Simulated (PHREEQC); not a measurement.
Part of a PHREEQC output (ion-association model, wateq4f.dat) (species under 1e-09 mol/kgw left out):

```
Initial solution 1.

-----------------------------Solution composition------------------------------

	Elements           Molality       Moles

	Cd                6.700e-03   6.700e-03
	Cl                2.934e-01   2.934e-01
	F                 7.500e-02   7.500e-02
	Na                3.550e-01   3.550e-01

----------------------------Description of solution----------------------------

                                       pH  =   6.946      Charge balance
                                       pe  =   4.000
                        Activity of water  =   0.988
                 Ionic strength (mol/kgw)  =   3.544e-01
                       Mass of water (kg)  =   1.000e+00
                 Total alkalinity (eq/kg)  =   9.288e-17
                       Temperature (°C)  =  25.00
                  Electrical balance (eq)  =   1.601e-14
 Percent error, 100*(Cat-|An|)/(Cat+|An|)  =   0.00
                               Iterations  =   9
                                  Total H  = 1.110125e+02
                                  Total O  = 5.550623e+01

----------------------------Distribution of species----------------------------

                                               Log       Log       Log    mole V
   Species          Molality    Activity  Molality  Activity     Gamma  cm³/mol

   H+              1.458e-07   1.132e-07    -6.836    -6.946    -0.110      0.00
   OH-             1.323e-07   8.739e-08    -6.878    -7.059    -0.180     (0)
   H2O             5.551e+01   9.878e-01     1.744    -0.005     0.000     18.07
Cd            6.700e-03
   CdCl+           3.708e-03   2.710e-03    -2.431    -2.567    -0.136     (0)
   CdCl2           1.982e-03   2.150e-03    -2.703    -2.668     0.035     (0)
   Cd+2            5.224e-04   1.492e-04    -3.282    -3.826    -0.544     (0)
   CdCl3-          3.531e-04   2.581e-04    -3.452    -3.588    -0.136     (0)
   CdF+            1.167e-04   8.533e-05    -3.933    -4.069    -0.136     (0)
   CdOHCl          9.008e-06   9.773e-06    -5.045    -5.010     0.035     (0)
   CdF2            8.976e-06   9.739e-06    -5.047    -5.011     0.035     (0)
   CdOH+           1.482e-07   1.083e-07    -6.829    -6.965    -0.136     (0)
   Cd2OH+3         1.328e-09   7.912e-11    -8.877   -10.102    -1.225     (0)
Cl            2.934e-01
   Cl-             2.847e-01   1.903e-01    -0.546    -0.721    -0.175     (0)
   CdCl+           3.708e-03   2.710e-03    -2.431    -2.567    -0.136     (0)
   CdCl2           1.982e-03   2.150e-03    -2.703    -2.668     0.035     (0)
   CdCl3-          3.531e-04   2.581e-04    -3.452    -3.588    -0.136     (0)
   CdOHCl          9.008e-06   9.773e-06    -5.045    -5.010     0.035     (0)
F             7.500e-02
   F-              6.881e-02   4.544e-02    -1.162    -1.343    -0.180     (0)
   NaF             6.039e-03   6.553e-03    -2.219    -2.184     0.035     (0)
   CdF+            1.167e-04   8.533e-05    -3.933    -4.069    -0.136     (0)
   CdF2            8.976e-06   9.739e-06    -5.047    -5.011     0.035     (0)
   HF              7.107e-06   7.712e-06    -5.148    -5.113     0.035     (0)
   HF2-            2.036e-06   1.345e-06    -5.691    -5.871    -0.180     (0)
Na            3.550e-01
   Na+             3.490e-01   2.506e-01    -0.457    -0.601    -0.144     (0)
   NaF             6.039e-03   6.553e-03    -2.219    -2.184     0.035     (0)

------------------------------Saturation indices-------------------------------

  Phase               SI** log IAP   log K(298 K,   1 atm)

  Cd(gamma)       -25.42    -11.83   13.59  Cd
  Cd(OH)2          -3.59     10.06   13.65  Cd(OH)2
  Cd(OH)2(a)       -3.67     10.06   13.73  Cd(OH)2
  CdCl2            -4.59     -5.27   -0.68  CdCl2
  CdCl2:2.5H2O     -3.34     -5.28   -1.94  CdCl2:2.5H2O
  CdCl2:H2O        -3.56     -5.27   -1.71  CdCl2:H2O
  CdF2             -3.53     -6.51   -2.98  CdF2
  CdMetal         -25.32    -11.83   13.49  Cd
  CdOHCl           -1.13      2.39    3.52  CdOHCl
  H2(g)           -21.89    -25.04   -3.15  H2
  H2O(g)           -1.52     -0.01    1.51  H2O
  Halite           -2.90     -1.32    1.58  NaCl
  Monteponite      -3.71     10.06   13.77  CdO
  O2(g)           -39.41    -42.31   -2.89  O2

**For a gas, SI = log10(fugacity). Fugacity = pressure * phi / 1 atm.
  For ideal gases, phi = 1.
```

**Question.** What share of the Cd does its main species hold, and what mean charge does dissolved Cd carry?

**Answer.** CdCl+ holds 55 % of the Cd; over all its species the charge per Cd is 0.67.

This is a speciation only: nothing precipitates in the calculation. Complexes and solids missing from the database can't appear. Rows of some solids may be left out of the saturation table. The pe isn't typed and stays at its default of 4, so the indices of metals, sulfur and redox gases mean little.
